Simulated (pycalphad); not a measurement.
Computed with pycalphad from the COST 507 light-alloy database (1999), at 1 atm. The data set is of 1999 and partly superseded. Amounts are mole fractions of atoms.

Q: Give the equilibrium state of Hf-0.3735B (wt.%) at 1527 °C.

A: 
```
T = 1800.00 K, P = 101325 Pa, N = 1 mol of atoms
G = -131545 J/mol, H = 37845 J/mol, S = 94.11 J/(mol K)  (SER reference)
chemical potentials (J/mol): Hf -127590, B -195431
phase             fraction      x(Hf)       x(B)
HCP_A3              0.8981     0.9918     0.0082
BM                  0.1019     0.5000     0.5000
```

Q: Give the equilibrium state of Hf-0.3735B (wt.%) at 1827 °C.

A: bcc, fraction 0.898, with 0.05 B wt.%; BM, fraction 0.102, with 5.7 B wt.%.

Database names, with the compositions (at.%) that they take in these runs: BM: Hf 50 B 50. HCP_A3 is hcp.
